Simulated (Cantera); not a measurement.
Input: 1 mol CH₂F₂, 0.22 mol H₂, held at 2902 °C and 14.0 Pa.

Equilibrium computed with Cantera from the NASA thermochemical tables; the gas is ideal and each condensed phase is pure. Candidate condensed phases: C, C₆H₆, C₇H₈, C₈H₁₈; 95 gas species. Kinetics and transport are ignored.

Base state: H 0.441, F 0.350, C 0.148, HF 0.0376, C₂ 0.00980, C₃ 0.00791, CF 0.00484, H₂ 0.000395 (mole fractions); condensed: gas only.

What changes in the equilibrium state with this change: temperature from 2902 °C to 1027 °C?


```json
[
 {"species": "HF", "before": "0.0376", "after": "0.901"},
 {"species": "H₂", "before": "0.000395", "after": "0.0991"},
 {"species": "H", "before": "0.441", "after": "2.94e-5"},
 {"species": "F", "before": "0.350", "after": "1.39e-9"},
 {"species": "C", "before": "0.148", "after": "<1e-9"},
 {"species": "C₂", "before": "0.00980", "after": "<1e-9"},
 {"species": "C₃", "before": "0.00791", "after": "<1e-9"},
 {"species": "C(graphite), mol", "before": "0", "after": "1.00"}
]
```

What changes in the equilibrium state with this change: CH₂F₂ replaced by CHF₃?


| species | before | after |
|---|---|---|
| F | 0.350 | 0.547 |
| H | 0.441 | 0.249 |
| C | 0.148 | 0.146 |
| HF | 0.0376 | 0.0331 |
| H₂ | 0.000395 | 0.000126 |
| C₂H | 6.94e-5 | 3.82e-5 |
| CH | 1.19e-5 | 6.64e-6 |
| CF | 0.00484 | 0.00747 |
